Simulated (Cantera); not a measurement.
An adiabatic, constant-volume homogeneous reactor starts with 3.05 % C3H8, 20.4 % O2, 76.6 % N2, at 1575 K and 7500 Torr.

Model: GRI-Mech 3.0 (53 species, 325 reactions), integrated in Cantera. GRI-Mech 3.0 was tuned for natural gas; its chemistry of propane as a main component is partial and can be far from experiment. Above 3000 K some thermodynamic fits are extrapolated.

One state of this run: T (K) = 3019; P (bar) = 20.2; x C3H8 = <1e-12; x O2 = 0.0451; x O = 0.00573; x N2O = 5.25e-6; x H2O2 = 1.71e-6; x CH2O = 9.77e-10. x: mole fraction; the columns are a selection and need not sum to one.

### Question
Which value of t (s) does it belong to?
(A) 0.00155
(B) 8.50e-6
(C) 3.00e-6
(D) 2.41e-5

### Answer
A, 0.00155
